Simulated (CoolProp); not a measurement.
The fluid at 506.07 K and 0.292 MPa (stagnation) flows isentropically through a choked orifice. The same conditions are run with several fluids, on thermodynamics alone (safety and materials aside).

Computed with CoolProp (reference Helmholtz-energy equation of state of each fluid (hexamethyldisiloxane (MM): Thol 2016; 1-butene: Lemmon 2005; n-hexane: Thol 2019; methane: Setzmann 1991; carbonyl sulfide: Lemmon 2006)).

### Question
Rank hexamethyldisiloxane (MM), 1-butene, n-hexane, methane, carbonyl sulfide by throat to inlet pressure ratio, highest first.

### Answer
hexamethyldisiloxane (MM) (0.608), n-hexane (0.602), 1-butene (0.592), carbonyl sulfide (0.563), methane (0.557)

```json
[
 {"fluid": "hexamethyldisiloxane (MM)", "mass flux (kg/(m² s))": "1130", "throat temperature (K)": "499.0"},
 {"fluid": "1-butene", "mass flux (kg/(m² s))": "666", "throat temperature (K)": "488.8"},
 {"fluid": "n-hexane", "mass flux (kg/(m² s))": "821", "throat temperature (K)": "495.8"},
 {"fluid": "methane", "mass flux (kg/(m² s))": "373", "throat temperature (K)": "454.5"},
 {"fluid": "carbonyl sulfide", "mass flux (kg/(m² s))": "719", "throat temperature (K)": "458.1"}
]
```
